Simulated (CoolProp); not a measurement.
R1234ze(E) at 379.99 K and 1.06 MPa flows at 0.57 m/s in a round tube of 50 mm bore and 15 µm roughness, fully developed (64/Re and Nu = 3.66 if laminar; Colebrook and Gnielinski if turbulent). Each further row changes one setting.

The numbers come from the reference Helmholtz-energy equation of state, Thol 2016 in CoolProp.

```tsv
case	Reynolds number	Darcy friction factor	pressure drop (Pa/m)	heat-transfer coefficient (W/(m² K))	mass flow (kg/h)
as stated	77400	0.0203	2.84	72.2	174
velocity 1.14 m/s	155000	0.0183	10.3	131	348
diameter 100 mm	155000	0.0174	1.22	62.1	695
```

Viscosity comes from a separate model (Bell 2016), an estimate that may be off by 10 % or more. Thermal conductivity comes from a separate model (Perkins 2011).
